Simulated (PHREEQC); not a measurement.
Predominance of Fe at 40 °C: total Fe 0.0003 mol/kgw, Br 0.03, in an inert sodium salt; pH is set by adding NaOH or an inert acid, and the ionic strength runs from 0.19 to 0.65 mol/kgw over the map. No CO2 enters from the air. The second axis is pe, inside the stability field of water, with full redox equilibrium. The run lets Hematite, Magnetite precipitate or redissolve, and no other solid.  Each point names the form that holds most of the Fe.

Model: ion-association model, wateq4f.dat, run in PHREEQC.

### Question
Which form predominates at each of these points? (1) pH 13, pe -11.5 (Eh -0.71 V); (2) pH 10, pe 8 (Eh 0.50 V); (3) pH 10, pe -4 (Eh -0.25 V); (4) pH 10, pe -8.5 (Eh -0.53 V); (5) pH 2, pe 3.5 (Eh 0.22 V); (6) pH 3, pe -1 (Eh -0.06 V).

### Answer
(1) Magnetite (solid); (2) Hematite (solid); (3) Hematite (solid); (4) Magnetite (solid); (5) Fe+2; (6) Fe+2.

Phases and species missing from the database can't appear, and slow reactions may keep a real system off this map. Constants without temperature data keep their 25 °C values here. Solid Fe(OH)2 and iron metal are not in the database. Bromine and chlorine redox is not in the database.
